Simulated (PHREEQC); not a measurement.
5 g of hydrous ferric oxide (600 m²/g; 0.2 weak and 0.005 strong sites per Fe, Dzombak-Morel constants, diffuse double layer) in 1 kg of water with 0.001 mol/kgw of an inert sodium salt and 2.3e-06 mol NaF and 0.0054 mol PbCl2, at 25 °C; the pH is set by adding NaOH or the inert anion's acid. O2 is buffered at 0.21 atm. No CO2 enters from the air. No solid was allowed to form.

The numbers come from PHREEQC with the ion-association model, wateq4f.dat.

| pH | F sorbed (%) | Pb sorbed (%) | surface charge σ (C/m²) | surface potential ψ (mV) |
|---|---|---|---|---|
| 3 | 99.4 | 4.4 | 0.342 | 190 |
| 3.5 | 99.6 | 5.5 | 0.304 | 186 |
| 4 | 99.6 | 8.4 | 0.248 | 177 |
| 4.5 | 99.5 | 23.4 | 0.188 | 168 |
| 5 | 99.3 | 54.4 | 0.147 | 163 |
| 5.5 | 99.0 | 79.9 | 0.130 | 158 |
| 6 | 98.3 | 93.1 | 0.111 | 151 |
| 6.5 | 96.3 | 98.2 | 0.087 | 138 |
| 7 | 91.3 | 99.6 | 0.064 | 121 |
| 7.5 | 79.5 | 99.9 | 0.044 | 102 |
| 8 | 57.7 | 100.0 | 0.029 | 82 |
| 8.5 | 31.6 | 100.0 | 0.018 | 60 |
| 9 | 13.3 | 100.0 | 0.010 | 37 |

Complexes and solids missing from the database can't appear. The oxide is taken as insoluble; below pH 4 it would dissolve.
